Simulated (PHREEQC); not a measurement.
Solution (25 °C): 0.024 mol/kgw SrCl2, 0.00043 mol/kgw Na2SO4 and 7.5e-05 mol/kgw MgSO4. Closed to the air; pH follows from the charge balance.

Model: ion-association model, wateq4f.dat, run in PHREEQC.

Question: The ionic strength comes out as 0.0727 mol/kgw. What activity coefficients do Cl-, SO4-2, Sr+2, Na+, Mg+2 get?

Answer: Cl- 0.79, SO4-2 0.41, Sr+2 0.43, Na+ 0.80, Mg+2 0.44.

No solid was allowed to form. The solution is supersaturated, for example in Celestite, so a real one may precipitate; this is no full list.
